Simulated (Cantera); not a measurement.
Cantera run:

```python
import numpy as np
import cantera as ct

gas_names = """
    C CH CH2 CH3 CH2OH CH3O CH4 CH3OH CO CO2 COOH C2 C2H CHCO,ketyl C2H2,acetylene C2H2,vinylidene
    CH2CO,ketene C2H3,vinyl CH3CO,acetyl C2H4 C2H4O,ethylen CH3CHO,ethanal CH3COOH (HCOOH)2 C2H5 C2H6
    CH3OCH3 C2H5OH C2O C3 C3H3,propargyl C3H4,allene C3H4,propyne C3H4,cyclo- C3H5,allyl C3H6,propylene
    C3H6,cyclo- C3H6O C3H7,n-propyl C3H7,i-propyl C3H8 C3H8O,1propanol C3H8O,2propanol C3O2 C4 C4H2
    C4H4,1,3-cyclo- C4H6,butadiene C4H6,2-butyne C4H6,cyclo- C4H8,1-butene C4H8,cis2-buten
    C4H8,tr2-butene C4H8,isobutene C4H8,cyclo- (CH3COOH)2 C4H9,n-butyl C4H9,i-butyl C4H9,s-butyl
    C4H9,t-butyl C4H10,isobutane C4H10,n-butane C5 C5H6,1,3cyclo- C5H8,cyclo- C5H10,1-pentene
    C5H10,cyclo- C5H11,pentyl C5H11,t-pentyl C5H12,n-pentane C5H12,i-pentane CH3C(CH3)2CH3 C6H2
    C6H5,phenyl C6H5O,phenoxy C6H6 C6H5OH,phenol C6H10,cyclo- C6H12,1-hexene C6H12,cyclo- C6H13,n-hexyl
    C7H7,benzyl C7H8 C7H8O,cresol C7H14,1-heptene C7H15,n-heptyl C7H16,n-heptane C8H8,styrene
    C8H10,ethylbenz C8H16,1-octene C8H17,n-octyl C8H18,isooctane C8H18,n-octane C9H19,n-nonyl
    C10H8,naphthale C10H21,n-decyl C12H9,o-bipheny C12H10,bipheny H HCO HO2 H2 HCHO,formaldehy HCOOH H2O
    H2O2 O OH O2 O3 Si SiC SiC2 SiC4H12 SiH SiH2 SiH3 SiH4 SiO SiO2 Si2 Si2C Si3
""".split()
cond_names = """
    C(gr) C6H6(L) C7H8(L) C8H18(L),n-octa H2O(s) H2O(L) Si(cr) Si(L) SiC(b) SiO2(Lqz) SiO2(hqz) SiO2(L)
""".split()


def load(file, names, dense=False):
    # The tables refer to 1 bar. Condensed volumes are neglected.
    table = {s.name: s for s in ct.Species.list_from_file(file)}
    out = []
    for n in names:
        d = dict(table[n].input_data)
        d["thermo"] = dict(d["thermo"], **{"reference-pressure": 1e5})
        if dense:
            d["equation-of-state"] = {"model": "constant-volume", "density": "1e6 g/cm^3"}
        out.append(ct.Species.from_dict(d))
    return out


gas = ct.Solution(thermo="ideal-gas", species=load("nasa_gas.yaml", gas_names))
cond = {s.name: ct.Solution(thermo="fixed-stoichiometry", species=[s], name=s.name)
        for s in load("nasa_condensed.yaml", cond_names, dense=True)}
atoms = {
    'Si': {'Si': 1},
    'CO2': {'C': 1, 'O': 2},
    'H2': {'H': 2},
}
top_T = {'C(gr)': 4500, 'SiC(b)': 3050}  # K; cautious upper limits of use, not melting points


def equilibrate(T, P, feed):
    n = {}
    for name, mol in feed.items():
        for a, k in atoms[name].items():
            n[a] = n.get(a, 0.0) + k * mol
    gas.TPX = T, P, n
    mass = sum(n.values()) * gas.mean_molecular_weight
    gas.equilibrate("TP")
    valid = [c for c in cond.values() if c.min_temp <= T <= top_T.get(c.name, c.max_temp)]
    mix = ct.Mixture([(gas, mass / gas.mean_molecular_weight)] + [(c, 0.0) for c in valid])
    mix.T, mix.P = T, P
    mix.equilibrate("TP", solver="vcs", rtol=1e-11, max_steps=5000)
    return mix


results = []
feed = {'Si': 1, 'CO2': 0.12, 'H2': 180}  # mol
for P in [0.1, 0.75, 5.6, 42, 320, 2400, 18000, 130000, 1000000]:
    for T in [1023, 1098, 1173, 1248, 1323, 1398, 1473, 1548, 1623, 1698, 1773, 1848]:
        mix = equilibrate(T, P, feed)
        results.append((T, P, feed, dict(zip(mix.species_names, mix.species_moles))))

for T, P, feed, n in results:
    print(f"{T:7g} {P:10.4g}  " + (" + ".join(c for c in cond_names if n.get(c, 0) > 1e-12) or "gas only"))
```

Output:

```
   1023        0.1  Si(cr) + SiC(b)
   1098        0.1  Si(cr) + SiC(b)
   1173        0.1  Si(cr) + SiC(b)
   1248        0.1  Si(cr) + SiC(b)
   1323        0.1  Si(cr) + SiC(b)
   1398        0.1  Si(cr) + SiC(b)
   1473        0.1  SiC(b)
   1548        0.1  gas only
   1623        0.1  gas only
   1698        0.1  gas only
   1773        0.1  gas only
   1848        0.1  gas only
   1023       0.75  Si(cr) + SiC(b) + SiO2(hqz)
   1098       0.75  Si(cr) + SiC(b)
   1173       0.75  Si(cr) + SiC(b)
   1248       0.75  Si(cr) + SiC(b)
   1323       0.75  Si(cr) + SiC(b)
   1398       0.75  Si(cr) + SiC(b)
   1473       0.75  Si(cr) + SiC(b)
   1548       0.75  SiC(b)
   1623       0.75  SiC(b)
   1698       0.75  gas only
   1773       0.75  gas only
   1848       0.75  gas only
   1023        5.6  Si(cr) + SiC(b) + SiO2(hqz)
   1098        5.6  Si(cr) + SiC(b) + SiO2(hqz)
   1173        5.6  Si(cr) + SiC(b)
   1248        5.6  Si(cr) + SiC(b)
   1323        5.6  Si(cr) + SiC(b)
   1398        5.6  Si(cr) + SiC(b)
   1473        5.6  Si(cr) + SiC(b)
   1548        5.6  Si(cr) + SiC(b)
   1623        5.6  Si(cr) + SiC(b)
   1698        5.6  SiC(b)
   1773        5.6  gas only
   1848        5.6  gas only
   1023         42  Si(cr) + SiC(b) + SiO2(hqz)
   1098         42  Si(cr) + SiC(b) + SiO2(hqz)
   1173         42  Si(cr) + SiC(b) + SiO2(hqz)
   1248         42  Si(cr) + SiC(b)
   1323         42  Si(cr) + SiC(b)
   1398         42  Si(cr) + SiC(b)
   1473         42  Si(cr) + SiC(b)
   1548         42  Si(cr) + SiC(b)
   1623         42  Si(cr) + SiC(b)
   1698         42  Si(L) + SiC(b)
   1773         42  SiC(b)
   1848         42  gas only
   1023        320  Si(cr) + SiC(b) + SiO2(hqz)
   1098        320  Si(cr) + SiC(b) + SiO2(hqz)
   1173        320  Si(cr) + SiC(b) + SiO2(hqz)
   1248        320  Si(cr) + SiC(b) + SiO2(hqz)
   1323        320  Si(cr) + SiC(b)
   1398        320  Si(cr) + SiC(b)
   1473        320  Si(cr) + SiC(b)
   1548        320  Si(cr) + SiC(b)
   1623        320  Si(cr) + SiC(b)
   1698        320  Si(L) + SiC(b)
   1773        320  Si(L) + SiC(b)
   1848        320  Si(L) + SiC(b)
   1023       2400  Si(cr) + SiC(b) + SiO2(hqz)
   1098       2400  Si(cr) + SiC(b) + SiO2(hqz)
   1173       2400  Si(cr) + SiC(b) + SiO2(hqz)
   1248       2400  Si(cr) + SiC(b) + SiO2(hqz)
   1323       2400  Si(cr) + SiC(b) + SiO2(hqz)
   1398       2400  Si(cr) + SiC(b)
   1473       2400  Si(cr) + SiC(b)
   1548       2400  Si(cr) + SiC(b)
   1623       2400  Si(cr) + SiC(b)
   1698       2400  Si(L) + SiC(b)
   1773       2400  Si(L) + SiC(b)
   1848       2400  Si(L) + SiC(b)
   1023    1.8e+04  Si(cr) + SiC(b) + SiO2(hqz)
   1098    1.8e+04  Si(cr) + SiC(b) + SiO2(hqz)
   1173    1.8e+04  Si(cr) + SiC(b) + SiO2(hqz)
   1248    1.8e+04  Si(cr) + SiC(b) + SiO2(hqz)
   1323    1.8e+04  Si(cr) + SiC(b) + SiO2(hqz)
   1398    1.8e+04  Si(cr) + SiC(b) + SiO2(hqz)
   1473    1.8e+04  Si(cr) + SiC(b)
   1548    1.8e+04  Si(cr) + SiC(b)
   1623    1.8e+04  Si(cr) + SiC(b)
   1698    1.8e+04  Si(L) + SiC(b)
   1773    1.8e+04  Si(L) + SiC(b)
   1848    1.8e+04  Si(L) + SiC(b)
   1023    1.3e+05  Si(cr) + SiC(b) + SiO2(hqz)
   1098    1.3e+05  Si(cr) + SiC(b) + SiO2(hqz)
   1173    1.3e+05  Si(cr) + SiC(b) + SiO2(hqz)
   1248    1.3e+05  Si(cr) + SiC(b) + SiO2(hqz)
   1323    1.3e+05  Si(cr) + SiC(b) + SiO2(hqz)
   1398    1.3e+05  Si(cr) + SiC(b) + SiO2(hqz)
   1473    1.3e+05  Si(cr) + SiC(b) + SiO2(hqz)
   1548    1.3e+05  Si(cr) + SiC(b) + SiO2(hqz)
   1623    1.3e+05  Si(cr) + SiC(b)
   1698    1.3e+05  Si(L) + SiC(b)
   1773    1.3e+05  Si(L) + SiC(b)
   1848    1.3e+05  Si(L) + SiC(b)
   1023      1e+06  Si(cr) + SiC(b) + SiO2(hqz)
   1098      1e+06  Si(cr) + SiC(b) + SiO2(hqz)
   1173      1e+06  Si(cr) + SiC(b) + SiO2(hqz)
   1248      1e+06  Si(cr) + SiC(b) + SiO2(hqz)
   1323      1e+06  Si(cr) + SiC(b) + SiO2(hqz)
   1398      1e+06  Si(cr) + SiC(b) + SiO2(hqz)
   1473      1e+06  Si(cr) + SiC(b) + SiO2(hqz)
   1548      1e+06  Si(cr) + SiC(b) + SiO2(hqz)
   1623      1e+06  Si(cr) + SiC(b) + SiO2(hqz)
   1698      1e+06  Si(L) + SiC(b) + SiO2(L)
   1773      1e+06  Si(L) + SiC(b)
   1848      1e+06  Si(L) + SiC(b)
```

Equilibrium computed with Cantera from the NASA thermochemical tables; the gas is ideal and each condensed phase is pure. Each liquid is taken as pure. Mutual solubility and eutectic melting of coexisting phases are not modelled. The tables hold silica as quartz up to 1696 K and as liquid above; real silica turns to tridymite and cristobalite and melts near 1996 K.
